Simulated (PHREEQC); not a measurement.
# Brackish or sea water: speciation

Model water analysis in mg/kgw, 20 °C, pH 7.65, pe 2.1: Na 8890; K 169; Ca 1680; Mg 34.6; Cl 16100; S(6) as SO4 1520; Alkalinity as HCO3 7.42; Sr 734; Ba 2.75.

Cl is adjusted to close the charge balance.
Valence states are taken as typed.

Equilibrium calculation in PHREEQC: ion-association model, phreeqc.dat.

Precipitation was switched off in this run.

Estimate the activity of water, density, specific conductance.

activity of water 0.984; density 1.020 g/cm³; specific conductance 37500 µS/cm.

In which forms is Ca present?

Ca+2 93 %, CaSO4 6.5 % of the Ca.

Examples of supersaturated solids here: Barite, Celestite. Others may be too. Species that the database lacks are ignored.
